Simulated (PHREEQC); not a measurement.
Part of a PHREEQC output (ion-association model, wateq4f.dat) (species under 1e-09 mol/kgw left out):

```
Initial solution 1.

-----------------------------Solution composition------------------------------

	Elements           Molality       Moles

	K                 4.500e-02   4.500e-02
	N(-3)             1.300e-03   1.300e-03
	P                 4.500e-02   4.500e-02
	Si                6.800e-07   6.800e-07

----------------------------Description of solution----------------------------

                                       pH  =   5.424      Charge balance
                                       pe  =   4.000
                        Activity of water  =   0.998
                 Ionic strength (mol/kgw)  =   4.753e-02
                       Mass of water (kg)  =   1.000e+00
                 Total alkalinity (eq/kg)  =   1.300e-03
                       Temperature (°C)  =  25.00
                  Electrical balance (eq)  =  -2.949e-17
 Percent error, 100*(Cat-|An|)/(Cat+|An|)  =  -0.00
                               Iterations  =   9
                                  Total H  = 1.111063e+02
                                  Total O  = 5.568622e+01

----------------------------Distribution of species----------------------------

                                               Log       Log       Log    mole V
   Species          Molality    Activity  Molality  Activity     Gamma  cm³/mol

   H+              4.398e-06   3.764e-06    -5.357    -5.424    -0.068      0.00
   OH-             3.259e-09   2.655e-09    -8.487    -8.576    -0.089     (0)
   H2O             5.551e+01   9.984e-01     1.744    -0.001     0.000     18.07
K             4.500e-02
   K+              4.495e-02   3.669e-02    -1.347    -1.435    -0.088     (0)
   KHPO4-          5.151e-05   4.283e-05    -4.288    -4.368    -0.080     (0)
N(-3)         1.300e-03
   NH4+            1.300e-03   1.071e-03    -2.886    -2.970    -0.084     (0)
   NH3             1.622e-07   1.622e-07    -6.790    -6.790     0.000     (0)
P             4.500e-02
   H2PO4-          4.366e-02   3.630e-02    -1.360    -1.440    -0.080     (0)
   HPO4-2          1.273e-03   5.987e-04    -2.895    -3.223    -0.327     (0)
   KHPO4-          5.151e-05   4.283e-05    -4.288    -4.368    -0.080     (0)
   H3PO4           1.990e-05   2.011e-05    -4.701    -4.696     0.005     (0)
Si            6.800e-07
   H4SiO4          6.800e-07   6.874e-07    -6.168    -6.163     0.005     (0)

------------------------------Saturation indices-------------------------------

  Phase               SI** log IAP   log K(298 K,   1 atm)

  Chalcedony       -2.61     -6.16   -3.55  SiO2
  Cristobalite     -2.57     -6.16   -3.59  SiO2
  H2(g)           -18.85    -22.00   -3.15  H2
  H2O(g)           -1.51     -0.00    1.51  H2O
  NH3(g)           -8.56     -6.79    1.77  NH3
  O2(g)           -45.49    -48.38   -2.89  O2
  Quartz           -2.18     -6.16   -3.98  SiO2
  Silicagel        -3.14     -6.16   -3.02  SiO2
  SiO2(a)          -3.45     -6.16   -2.71  SiO2

**For a gas, SI = log10(fugacity). Fugacity = pressure * phi / 1 atm.
  For ideal gases, phi = 1.
```

What share of the P does its main species hold, and what mean charge does dissolved P carry?

H2PO4- holds 97 % of the P; over all its species the charge per P is -1.03.

This is a speciation only: nothing precipitates in the calculation. H3PO4, which wateq4f.dat lacks, is added to it with the constant of phreeqc.dat. Rows of some solids may be left out of the saturation table. The pe isn't typed and stays at its default of 4, so the indices of metals, sulfur and redox gases mean little.
